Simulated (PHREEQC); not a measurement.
Predominance of Mn at 25 °C: total Mn 0.005 mol/kgw, F 0.00031, in an inert sodium salt; pH is set by adding NaOH or an inert acid, and the ionic strength runs from 0.13 to 0.27 mol/kgw over the map. No CO2 enters from the air. The second axis is pe, inside the stability field of water, with full redox equilibrium. Solids allowed: Pyrochroite, Pyrolusite, Manganite, Hausmannite, Bixbyite. Others were left out.  Each point names the form that holds most of the Mn.

Model: ion-association model, wateq4f.dat, run in PHREEQC.

Problem. Which form predominates at each of these points? (1) pH 11, pe -9 (Eh -0.53 V); (2) pH 3, pe -1 (Eh -0.06 V); (3) pH 13, pe -4 (Eh -0.24 V); (4) pH 13, pe 5 (Eh 0.30 V); (5) pH 3, pe 3 (Eh 0.18 V); (6) pH 9, pe 9 (Eh 0.53 V); (7) pH 13, pe -11 (Eh -0.65 V).

Solution. (1) Pyrochroite (solid); (2) Mn+2; (3) Hausmannite (solid); (4) Pyrolusite (solid); (5) Mn+2; (6) Pyrolusite (solid); (7) Pyrochroite (solid).

Phases and species missing from the database can't appear, and slow reactions may keep a real system off this map.
